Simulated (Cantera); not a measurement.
Mixture: C2H4 : O2 : N2 = 1 : 2.73 : 10.3 (molar parts), at 0.420 bar, adiabatic and at constant volume. Ignition delay is the time to a rise of 400 K.

Computed with Cantera and GRI-Mech 3.0 (53 species, 325 reactions). GRI-Mech 3.0 was tuned for natural gas; its chemistry of ethylene as a main component is partial and can be far from experiment.

**Question.** What does this change do: pressure from 0.420 bar to 16.0 bar?

**Answer.** 
| quantity | before | after |
|---|---|---|
| delay at 1050 K | 25.9 ms | 21.9 ms |
| delay at 1200 K | 0.492 ms | 1.03 ms |
| delay at 1350 K | 0.137 ms | 41.5 µs |
| delay at 1500 K | 66.4 µs | 4.41 µs |
| delay at 1650 K | 39.0 µs | 1.58 µs |
| apparent activation energy between 1575 and 1725 K | 71 kJ/mol | 110 kJ/mol |
The pressure lies above the range GRI-Mech 3.0 was tuned for (to about 10 atm).
